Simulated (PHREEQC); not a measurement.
PHREEQC input (ion-association model, wateq4f.dat):

```
SOLUTION 1
  temp 25
  units mol/kgw
  pH 7 charge
  Cl 0.09237
  Ni 0.046
  Na 0.00037
  S(6) 0.12
  Mn(2) 0.12
END
```

Output (species under 1e-08 mol/kgw left out):

```
Initial solution 1.

-----------------------------Solution composition------------------------------

	Elements           Molality       Moles

	Cl                9.237e-02   9.237e-02
	Mn(2)             1.200e-01   1.200e-01
	Na                3.700e-04   3.700e-04
	Ni                4.600e-02   4.600e-02
	S(6)              1.200e-01   1.200e-01

----------------------------Description of solution----------------------------

                                       pH  =   6.091      Charge balance
                                       pe  =   4.000
                        Activity of water  =   0.995
                 Ionic strength (mol/kgw)  =   3.549e-01
                       Mass of water (kg)  =   1.000e+00
                 Total alkalinity (eq/kg)  =   1.361e-14
                       Temperature (°C)  =  25.00
                  Electrical balance (eq)  =  -7.362e-10
 Percent error, 100*(Cat-|An|)/(Cat+|An|)  =  -0.00
                               Iterations  =   8
                                  Total H  = 1.110124e+02
                                  Total O  = 5.598622e+01

----------------------------Distribution of species----------------------------

                                               Log       Log       Log    mole V
   Species          Molality    Activity  Molality  Activity     Gamma  cm³/mol

   H+              1.045e-06   8.113e-07    -5.981    -6.091    -0.110      0.00
   OH-             1.859e-08   1.227e-08    -7.731    -7.911    -0.180     (0)
   H2O             5.551e+01   9.948e-01     1.744    -0.002     0.000     18.07
Cl            9.237e-02
   Cl-             8.402e-02   5.616e-02    -1.076    -1.251    -0.175     (0)
   MnCl+           6.310e-03   4.431e-03    -2.200    -2.354    -0.154     (0)
   NiCl+           1.435e-03   1.049e-03    -2.843    -2.979    -0.136     (0)
   NiCl2           1.970e-04   2.138e-04    -3.705    -3.670     0.035     (0)
   MnCl2           1.001e-04   1.086e-04    -4.000    -3.964     0.035     (0)
   MnCl3-          2.392e-06   1.680e-06    -5.621    -5.775    -0.154     (0)
Mn(2)         1.200e-01
   Mn+2            7.016e-02   1.937e-02    -1.154    -1.713    -0.559     (0)
   MnSO4           4.343e-02   4.713e-02    -1.362    -1.327     0.035     (0)
   MnCl+           6.310e-03   4.431e-03    -2.200    -2.354    -0.154     (0)
   MnCl2           1.001e-04   1.086e-04    -4.000    -3.964     0.035     (0)
   MnCl3-          2.392e-06   1.680e-06    -5.621    -5.775    -0.154     (0)
   MnOH+           8.693e-07   6.104e-07    -6.061    -6.214    -0.154     (0)
Na            3.700e-04
   Na+             3.461e-04   2.485e-04    -3.461    -3.605    -0.144     (0)
   NaSO4-          2.395e-05   1.704e-05    -4.621    -4.768    -0.148     (0)
Ni            4.600e-02
   Ni+2            2.604e-02   7.434e-03    -1.584    -2.129    -0.544     (0)
   NiSO4           1.828e-02   1.983e-02    -1.738    -1.703     0.035     (0)
   NiCl+           1.435e-03   1.049e-03    -2.843    -2.979    -0.136     (0)
   NiCl2           1.970e-04   2.138e-04    -3.705    -3.670     0.035     (0)
   Ni(SO4)2-2      5.105e-05   1.457e-05    -4.292    -4.836    -0.544     (0)
   NiOH+           1.721e-06   1.258e-06    -5.764    -5.900    -0.136     (0)
S(6)          1.200e-01
   SO4-2           5.817e-02   1.368e-02    -1.235    -1.864    -0.628     (0)
   MnSO4           4.343e-02   4.713e-02    -1.362    -1.327     0.035     (0)
   NiSO4           1.828e-02   1.983e-02    -1.738    -1.703     0.035     (0)
   Ni(SO4)2-2      5.105e-05   1.457e-05    -4.292    -4.836    -0.544     (0)
   NaSO4-          2.395e-05   1.704e-05    -4.621    -4.768    -0.148     (0)
   HSO4-           1.566e-06   1.079e-06    -5.805    -5.967    -0.162     (0)

------------------------------Saturation indices-------------------------------

  Phase               SI** log IAP   log K(298 K,   1 atm)

  Birnessite      -12.96     30.65   43.60  MnO2
  Bunsenite        -2.40     10.05   12.45  NiO
  H2(g)           -20.18    -23.33   -3.15  H2
  H2O(g)           -1.51     -0.00    1.51  H2O
  Halite           -6.44     -4.86    1.58  NaCl
  Hausmannite      -9.45     51.58   61.03  Mn3O4
  Manganite        -4.79     20.55   25.34  MnOOH
  Mirabilite       -7.98     -9.10   -1.11  Na2SO4:10H2O
  MnCl2:4H2O       -6.93     -4.22    2.71  MnCl2:4H2O
  MnSO4            -6.25     -3.58    2.67  MnSO4
  Morenosite       -1.65     -4.01   -2.36  NiSO4:7H2O
  Ni(OH)2          -0.75     10.05   10.80  Ni(OH)2
  Ni4(OH)6SO4      -5.85     26.15   32.00  Ni4(OH)6SO4
  Nsutite         -11.92     30.65   42.56  MnO2
  O2(g)           -42.83    -45.72   -2.89  O2
  Pyrochroite      -4.74     10.46   15.20  Mn(OH)2
  Pyrolusite      -10.73     30.65   41.38  MnO2
  Retgersite       -1.97     -4.01   -2.04  NiSO4:6H2O
  Thenardite       -8.89     -9.07   -0.18  Na2SO4

**For a gas, SI = log10(fugacity). Fugacity = pressure * phi / 1 atm.
  For ideal gases, phi = 1.
```

No solid was allowed to form. Complexes and solids missing from the database can't appear. Rows of some solids may be left out of the saturation table. The pe isn't typed and stays at its default of 4, so the indices of metals, sulfur and redox gases mean little.
